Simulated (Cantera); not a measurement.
A freely propagating, adiabatic, planar premixed flame of C2H6 : O2 : N2 = 1 : 3.54 : 13.3 (molar parts), equivalence ratio 0.99, unburnt at 598 K and 6.71 atm; mixture-averaged transport, grid criteria slope 0.08 and curve 0.16, no radiation.

Model: GRI-Mech 3.0 (53 species, 325 reactions), integrated in Cantera. Burning velocities carry a grid error of a few per cent, more on coarse grids.

Question: What does this change do: inlet temperature 598 to 400 K?

Answer: 
```tsv
quantity	before	after
laminar burning velocity	87.4 cm/s	40.3 cm/s
thermal thickness	0.0612 mm	0.0770 mm
peak x(H2O2)	0.000274	0.000299
peak x(C2H2)	0.00117	0.000960
```
